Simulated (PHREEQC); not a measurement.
PHREEQC input (ion-association model, phreeqc.dat):

```
SOLUTION 1
  temp 25
  units mmol/kgw
  pH 7 charge
  N(5) 2.4
  Cu(2) 1.2
  S(6) 2.8
  Cl 5.1
  Fe(3) 1.7
END
```

Output:

```
Initial solution 1.

-----------------------------Solution composition------------------------------

	Elements           Molality       Moles

	Cl                5.100e-03   5.100e-03
	Cu(2)             1.200e-03   1.200e-03
	Fe(3)             1.700e-03   1.700e-03
	N(5)              2.400e-03   2.400e-03
	S(6)              2.800e-03   2.800e-03

----------------------------Description of solution----------------------------

                                       pH  =   2.307      Charge balance
                                       pe  =   4.000
    Specific Conductance (µS/cm,  25°C)  = 2553
                        Density (g/cm³)  =   0.99765
                               Volume (L)  =   1.00313
                        Activity of water  =   1.000
                 Ionic strength (mol/kgw)  =   1.368e-02
                       Mass of water (kg)  =   1.000e+00
                 Total alkalinity (eq/kg)  =  -9.000e-03
                       Temperature (°C)  =  25.00
                  Electrical balance (eq)  =  -1.111e-14
 Percent error, 100*(Cat-|An|)/(Cat+|An|)  =  -0.00
                               Iterations  =  12
                                  Total H  = 1.110186e+02
                                  Total O  = 5.552489e+01

----------------------------Distribution of species----------------------------

                                               Log       Log       Log    mole V
   Species          Molality    Activity  Molality  Activity     Gamma  cm³/mol

   H+              5.460e-03   4.930e-03    -2.263    -2.307    -0.044      0.00
   OH-             2.317e-12   2.052e-12   -11.635   -11.688    -0.053     -4.01
   H2O             5.551e+01   9.997e-01     1.744    -0.000     0.000     18.07
Cl            5.100e-03
   Cl-             5.064e-03   4.492e-03    -2.295    -2.348    -0.052     18.15
   FeCl+2          2.547e-05   1.606e-05    -4.594    -4.794    -0.200     (0)
   CuCl+           9.465e-06   8.403e-06    -5.024    -5.076    -0.052      0.71
   FeCl2+          3.617e-07   3.223e-07    -6.442    -6.492    -0.050     (0)
   CuCl2           2.020e-08   2.027e-08    -7.695    -7.693     0.001     31.02
   FeCl3           1.443e-10   1.448e-10    -9.841    -9.839     0.001     (0)
   CuCl3-          3.638e-13   3.230e-13   -12.439   -12.491    -0.052     (0)
   CuCl4-2         1.153e-17   7.271e-18   -16.938   -17.138    -0.200     (0)
Cu(2)         1.200e-03
   Cu+2            1.086e-03   6.951e-04    -2.964    -3.158    -0.194    -26.36
   CuSO4           1.042e-04   1.046e-04    -3.982    -3.981     0.001     13.09
   CuCl+           9.465e-06   8.403e-06    -5.024    -5.076    -0.052      0.71
   CuCl2           2.020e-08   2.027e-08    -7.695    -7.693     0.001     31.02
   CuOH+           1.588e-09   1.409e-09    -8.799    -8.851    -0.052     (0)
   Cu2(OH)2+2      1.394e-12   8.691e-13   -11.856   -12.061    -0.205     (0)
   Cu(OH)2         5.952e-13   5.971e-13   -12.225   -12.224     0.001     (0)
   CuCl3-          3.638e-13   3.230e-13   -12.439   -12.491    -0.052     (0)
   CuCl4-2         1.153e-17   7.271e-18   -16.938   -17.138    -0.200     (0)
   Cu(OH)3-        8.210e-24   7.295e-24   -23.086   -23.137    -0.051     (0)
   Cu(OH)4-2       4.735e-34   2.951e-34   -33.325   -33.530    -0.205     (0)
Fe(3)         1.700e-03
   FeSO4+          1.074e-03   9.568e-04    -2.969    -3.019    -0.050     (0)
   Fe+3            2.968e-04   1.184e-04    -3.528    -3.927    -0.399     (0)
   FeOH+2          2.458e-04   1.550e-04    -3.609    -3.810    -0.200     (0)
   FeCl+2          2.547e-05   1.606e-05    -4.594    -4.794    -0.200     (0)
   FeHSO4+2        2.026e-05   1.263e-05    -4.693    -4.899    -0.205     (0)
   Fe(SO4)2-       1.736e-05   1.542e-05    -4.761    -4.812    -0.051     (0)
   Fe(OH)2+        1.166e-05   1.041e-05    -4.933    -4.983    -0.049     (0)
   Fe2(OH)2+4      4.286e-06   6.470e-07    -5.368    -6.189    -0.821     (0)
   FeCl2+          3.617e-07   3.223e-07    -6.442    -6.492    -0.050     (0)
   Fe3(OH)4+5      2.700e-08   1.407e-09    -7.569    -8.852    -1.283     (0)
   Fe(OH)3         2.711e-10   2.719e-10    -9.567    -9.566     0.001     (0)
   FeCl3           1.443e-10   1.448e-10    -9.841    -9.839     0.001     (0)
   Fe(OH)4-        5.635e-17   5.029e-17   -16.249   -16.299    -0.049     (0)
H(0)          3.431e-16
   H2              1.715e-16   1.721e-16   -15.766   -15.764     0.001     28.61
N(5)          2.400e-03
   NO3-            2.400e-03   2.122e-03    -2.620    -2.673    -0.053     29.57
O(0)          0.000e+00
   O2              0.000e+00   0.000e+00   -60.853   -60.852     0.001     30.40
S(6)          2.800e-03
   SO4-2           1.170e-03   7.368e-04    -2.932    -3.133    -0.201     14.83
   FeSO4+          1.074e-03   9.568e-04    -2.969    -3.019    -0.050     (0)
   HSO4-           3.975e-04   3.532e-04    -3.401    -3.452    -0.051     40.36
   CuSO4           1.042e-04   1.046e-04    -3.982    -3.981     0.001     13.09
   FeHSO4+2        2.026e-05   1.263e-05    -4.693    -4.899    -0.205     (0)
   Fe(SO4)2-       1.736e-05   1.542e-05    -4.761    -4.812    -0.051     (0)

------------------------------Saturation indices-------------------------------

  Phase               SI** log IAP   log K(298 K,   1 atm)

  Fe(OH)3(a)       -1.90      2.99    4.89  Fe(OH)3
  Goethite          3.99      2.99   -1.00  FeOOH
  H2(g)           -12.66    -15.76   -3.10  H2
  H2O(g)           -1.50     -0.00    1.50  H2O
  Hematite         10.00      5.99   -4.01  Fe2O3
  O2(g)           -57.96    -60.85   -2.89  O2

**For a gas, SI = log10(fugacity). Fugacity = pressure * phi / 1 atm.
  For ideal gases, phi = 1.
```

This is a speciation only: nothing precipitates in the calculation. Examples of supersaturated solids here: Hematite (slow to form), Goethite (slow to form). Others may be too. Species that the database lacks are ignored. Rows of some solids may be left out of the saturation table. The pe isn't typed and stays at its default of 4, so the indices of metals, sulfur and redox gases mean little. The printed conductance leaves out ions that have no diffusion coefficient in the database.
